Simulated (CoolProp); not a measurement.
A single-stage vapour-compression cycle with the fluid: evaporating at 249.15 K (dew point), condensing at 299.15 K (bubble point), superheat 5 K, subcooling 8 K, compressor efficiency 0.75, no pressure losses. The same conditions are run with several fluids, on thermodynamics alone (safety and materials aside).

Model: reference Helmholtz-energy equation of state of each fluid (R21: Platzer 1990; R1234yf: Lemmon 2022; R227EA: Lemmon 2016; R152A: Outcalt 1996; fluoroethane (R161): Wu 2012; chlorine: Thol 2021), in CoolProp. The equations of Platzer and Polt are older, rougher fits.

```json
[
 {"fluid": "R21", "cooling COP": "3.31", "pressure ratio": "8.11", "discharge temperature (K)": "365.5", "refrigerating effect (kJ/kg)": "216", "volumetric capacity (kJ/m³)": "248"},
 {"fluid": "R1234yf", "cooling COP": "3.09", "pressure ratio": "5.48", "discharge temperature (K)": "311.8", "refrigerating effect (kJ/kg)": "128", "volumetric capacity (kJ/m³)": "928"},
 {"fluid": "R227EA", "cooling COP": "3.01", "pressure ratio": "6.52", "discharge temperature (K)": "301.6", "refrigerating effect (kJ/kg)": "92.1", "volumetric capacity (kJ/m³)": "552"},
 {"fluid": "R152A", "cooling COP": "3.23", "pressure ratio": "6.06", "discharge temperature (K)": "341.8", "refrigerating effect (kJ/kg)": "264", "volumetric capacity (kJ/m³)": "870"},
 {"fluid": "fluoroethane (R161)", "cooling COP": "3.19", "pressure ratio": "5.23", "discharge temperature (K)": "346.1", "refrigerating effect (kJ/kg)": "326", "volumetric capacity (kJ/m³)": "1420"},
 {"fluid": "chlorine", "cooling COP": "3.13", "pressure ratio": "5.17", "discharge temperature (K)": "418.1", "refrigerating effect (kJ/kg)": "243", "volumetric capacity (kJ/m³)": "1300"}
]
```
